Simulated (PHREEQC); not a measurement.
PHREEQC input (ion-association model, wateq4f.dat):

```
SOLUTION 1
  temp 25
  units mmol/kgw
  pH 7 charge
  Se(4) 15
  Na 55
  C(4) 25
END
```

Output (species under 1e-08 mol/kgw left out):

```
Initial solution 1.

-----------------------------Solution composition------------------------------

	Elements           Molality       Moles

	C(4)              2.500e-02   2.500e-02
	Na                5.500e-02   5.500e-02
	Se(4)             1.500e-02   1.500e-02

----------------------------Description of solution----------------------------

                                       pH  =   8.939      Charge balance
                                       pe  =   4.000
                        Activity of water  =   0.998
                 Ionic strength (mol/kgw)  =   6.815e-02
                       Mass of water (kg)  =   1.000e+00
                 Total alkalinity (eq/kg)  =   2.500e-02
                       Total CO2 (mol/kg)  =   2.500e-02
                       Temperature (°C)  =  25.00
                  Electrical balance (eq)  =   2.038e-13
 Percent error, 100*(Cat-|An|)/(Cat+|An|)  =   0.00
                               Iterations  =   8
                                  Total H  = 1.110374e+02
                                  Total O  = 5.562618e+01

----------------------------Distribution of species----------------------------

                                               Log       Log       Log    mole V
   Species          Molality    Activity  Molality  Activity     Gamma  cm³/mol

   OH-             1.099e-05   8.681e-06    -4.959    -5.061    -0.102     (0)
   H2O             5.551e+01   9.984e-01     1.744    -0.001     0.000     18.07
C(4)          2.500e-02
   HCO3-           2.211e-02   1.793e-02    -1.655    -1.746    -0.091     (0)
   CO3-2           1.689e-03   7.303e-04    -2.772    -3.136    -0.364     (0)
   NaCO3-          7.271e-04   5.897e-04    -3.138    -3.229    -0.091     (0)
   NaHCO3          4.304e-04   4.372e-04    -3.366    -3.359     0.007     (0)
   CO2             4.576e-05   4.648e-05    -4.340    -4.333     0.007     (0)
Na            5.500e-02
   Na+             5.384e-02   4.336e-02    -1.269    -1.363    -0.094     (0)
   NaCO3-          7.271e-04   5.897e-04    -3.138    -3.229    -0.091     (0)
   NaHCO3          4.304e-04   4.372e-04    -3.366    -3.359     0.007     (0)
Se(4)         1.500e-02
   SeO3-2          1.262e-02   5.253e-03    -1.899    -2.280    -0.381     (0)
   HSeO3-          2.381e-03   1.912e-03    -2.623    -2.718    -0.095     (0)

------------------------------Saturation indices-------------------------------

  Phase               SI** log IAP   log K(298 K,   1 atm)

  CO2(g)           -2.86     -4.33   -1.47  CO2
  H2(g)           -25.88    -29.03   -3.15  H2
  H2O(g)           -1.51     -0.00    1.51  H2O
  Nahcolite        -2.56     -3.11   -0.55  NaHCO3
  Natron           -4.56     -5.87   -1.31  Na2CO3:10H2O
  O2(g)           -31.43    -34.33   -2.89  O2
  SeO2            -11.78    -20.16   -8.38  SeO2
  Thermonatrite    -5.99     -5.86    0.12  Na2CO3:H2O
  Trona            -8.18     -8.97   -0.80  NaHCO3:Na2CO3:2H2O

**For a gas, SI = log10(fugacity). Fugacity = pressure * phi / 1 atm.
  For ideal gases, phi = 1.
```

This is a speciation only: nothing precipitates in the calculation. Species that the database lacks are ignored. Rows of some solids may be left out of the saturation table. The pe isn't typed and stays at its default of 4, so the indices of metals, sulfur and redox gases mean little.
